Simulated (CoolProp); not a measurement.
The fluid at 293.15 K and 0.767 MPa (liquid) is heated at constant pressure to 306.4 K. The same conditions are run with several fluids, on thermodynamics alone (safety and materials aside).

Computed with CoolProp (reference Helmholtz-energy equation of state of each fluid (n-perfluorobutane: Gao 2022; n-dodecane: Lemmon 2004; octamethyltrisiloxane (MDM): Thol 2017; R365MFC: Lemmon 2016; R236EA: Rui 2013)).

Question: Rank n-perfluorobutane, n-dodecane, octamethyltrisiloxane (MDM), R365MFC, R236EA by heat (kJ/kg), highest first.

Answer: n-dodecane (29.4), octamethyltrisiloxane (MDM) (23.7), R365MFC (18.3), R236EA (16.7), n-perfluorobutane (15.2)

| fluid | final density (kg/m³) |
|---|---|
| n-perfluorobutane | 1470 |
| n-dodecane | 740 |
| octamethyltrisiloxane (MDM) | 808 |
| R365MFC | 1240 |
| R236EA | 1400 |
